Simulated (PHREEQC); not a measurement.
PHREEQC input (Pitzer model, pitzer.dat):

```
SOLUTION 1
  temp 6
  pressure 500
  units mol/kgw
  pH 7 charge
  Cl 1.4
  K 1.78
  S(6) 0.19
END
```

Output (species under 1e-08 mol/kgw left out):

```
Initial solution 1.

-----------------------------Solution composition------------------------------

	Elements           Molality       Moles

	Cl                1.400e+00   1.400e+00
	K                 1.780e+00   1.780e+00
	S(6)              1.900e-01   1.900e-01

----------------------------Description of solution----------------------------

                                       pH  =   7.368      Charge balance
                                       pe  =   4.000
    Specific Conductance (µS/cm,   6°C)  = 87489
                        Density (g/cm³)  =   1.10502
                               Volume (L)  =   1.02938
                        Activity of water  =   0.950
                 Ionic strength (mol/kgw)  =   1.970e+00
                       Mass of water (kg)  =   1.000e+00
                 Total alkalinity (eq/kg)  =   1.773e-15
                       Temperature (°C)  =   6.00
                           Pressure (atm)  = 500.00
                  Electrical balance (eq)  =  -5.466e-11
 Percent error, 100*(Cat-|An|)/(Cat+|An|)  =  -0.00
                               Iterations  =  10
                         Gamma iterations  =   4
                      Osmotic coefficient  =   0.84932
                         Density of water  =   1.02341
                                  Total H  = 1.110124e+02
                                  Total O  = 5.626622e+01

----------------------------Distribution of species----------------------------

                                                    MacInnes  MacInnes
                                MacInnes       Log       Log       Log    mole V
   Species          Molality    Activity  Molality  Activity     Gamma  cm³/mol

   OH-             8.753e-08   6.312e-08    -7.058    -7.200    -0.142      2.44
   H+              4.938e-08   4.283e-08    -7.306    -7.368    -0.062      0.00
   H2O             5.551e+01   9.497e-01     1.744    -0.022     0.000     17.60
Cl            1.400e+00
   Cl-             1.400e+00   7.817e-01     0.146    -0.107    -0.253     18.79
K             1.780e+00
   K+              1.780e+00   9.304e-01     0.250    -0.031    -0.282     11.47
S(6)          1.900e-01
   SO4-2           1.900e-01   8.917e-03    -0.721    -2.050    -1.329     29.11
   HSO4-           3.815e-08   1.770e-08    -7.419    -7.752    -0.334     38.81

------------------------------Saturation indices-------------------------------

  Phase               SI** log IAP   log K(279 K, 500 atm)

  Arcanite         -0.06     -2.11   -2.06  K2SO4
  H2O(g)           -1.88     -0.02    1.86  H2O
  Misenite        -45.21    -58.81  -13.60  K8H6(SO4)7
  Sylvite          -0.86     -0.14    0.72  KCl

**For a gas, SI = log10(fugacity). Fugacity = pressure * phi / 1 atm.
  For ideal gases, phi = 1.
```

Precipitation was switched off in this run. Under pressure, the constants of complexes without a molar volume in the database are unreliable. Away from 25 °C the constants follow the database's enthalpies or fits; those with neither stay at their 25 °C values. Rows of some solids may be left out of the saturation table. The pe isn't typed and stays at its default of 4, so the indices of metals, sulfur and redox gases mean little. Solids whose constants lack an enthalpy keep their 25 °C log K in the table. Solids without a molar volume get a wrong pressure term in the table.
